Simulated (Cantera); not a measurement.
A perfectly stirred reactor is fed with C₂H₆ : O₂ : N₂ = 1 : 8.14 : 74.1 (molar parts), equivalence ratio 0.43, at 1000000 Pa; it is adiabatic with a 673 K inlet, and is followed from long to short residence time, starting on the burning branch (τ in s: 0.39, 0.13, 0.041, 0.013, 0.0043, 0.0014, 0.00046, 0.00015, 4.8e-05).

Computed with Cantera and GRI-Mech 3.0 (53 species, 325 reactions).

Task: Predict: blow-out, bracketed by the residence times tried; x(C₂H₆) at τ = 0.390 s; x(O₂) at τ = 0.390 s; x(NO) at τ = 0.390 s; x(C₂H₄) at τ = 0.390 s; x(N₂O) at τ = 0.390 s; x(C₂H₆) at τ = 4.30 ms; x(O₂) at τ = 4.30 ms.

Result: 
- blow-out, bracketed by the residence times tried: burning at 0.130 s, out at 41.0 ms
- x(C₂H₆) at τ = 0.390 s: 3.64e-5
- x(O₂) at τ = 0.390 s: 0.0568
- x(NO) at τ = 0.390 s: 1.75e-9
- x(C₂H₄) at τ = 0.390 s: 0.000114
- x(N₂O) at τ = 0.390 s: 9.61e-7
- x(C₂H₆) at τ = 4.30 ms: 0.0120
- x(O₂) at τ = 4.30 ms: 0.0978
